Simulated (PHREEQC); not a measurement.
Solution (60 °C): 0.39 mol SrCl2, 0.00024 mol CO2 and 0.023 mol MgSO4 per kg of water. Closed to the air; pH follows from the charge balance.

All values are PHREEQC results (ion-association model, wateq4f.dat), not measurements.

No solid was allowed to form.

Problem. Order these C species by the share of C that they hold, largest first: HCO3-, SrHCO3+, CO2, MgHCO3+.

Solution. CO2 (82 %), SrHCO3+ (14 %), HCO3- (3.4 %), MgHCO3+ (0.34 %)

The pH is 4.60 and the ionic strength 1.20 mol/kgw. Saturation is exceeded, for instance for Celestite; the values hold only as long as no solid forms. Ionic strength above about 0.7 mol/kgw puts this run outside the model's range. Complexes and solids missing from the database can't appear. At this temperature some constants are extrapolated from 25 °C, and those without enthalpy data are left unchanged.
